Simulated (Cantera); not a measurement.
Input: 1 mol C₂F₆, 0.041 mol CH₄, 8.7 mol H₂, at 2598 K and 0.000230 bar.

Equilibrium computed with Cantera from the NASA thermochemical tables; the gas is ideal and each condensed phase is pure. Candidate condensed phases: C, C₆H₆, C₇H₈, C₈H₁₈; 95 gas species. The feed counts by its element totals alone. Rates play no part.

Base state: H 0.580, HF 0.342, H₂ 0.0534, F 0.00992, C₃ 0.00936, C 0.00264, C₂ 0.000878, C₂H₂ (acetylene) 0.000858 (mole fractions); condensed: C(graphite).

Question: What changes in the equilibrium state with this change: C₂F₆ replaced by CHF₃?

Answer: 
```
species             before     after
----------------  --------  --------
H                    0.580     0.728
HF                   0.342     0.169
H₂                  0.0534    0.0841
F                  0.00992   0.00390
CF                0.000433  0.000170
C₂H₂ (acetylene)  0.000858   0.00135
C₂H               0.000818   0.00103
CH                 8.95e-6   1.12e-5
C(graphite), mol      1.42     0.386
```
